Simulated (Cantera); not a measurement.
Source: NASA polynomial tables (part measured, part estimated), evaluated in Cantera. Values are per mole of reaction as written; species without (g) are pure solids or liquids, kept so even where they would boil at 1 bar.

Problem. Between 1375 and 1725 K, where is each reaction favourable under standard conditions?
- H2(g) + 4 Cr + 2 N2O(g) ⇌ H2O2(g) + 4 CrN

Solution. 
- H2(g) + 4 Cr + 2 N2O(g) ⇌ H2O2(g) + 4 CrN: ΔG° is -404 kJ at 1375 K and -314 kJ at 1725 K; it stays negative (K > 1). ΔH° is -765 kJ and ΔS° -262 J/K at 1725 K.
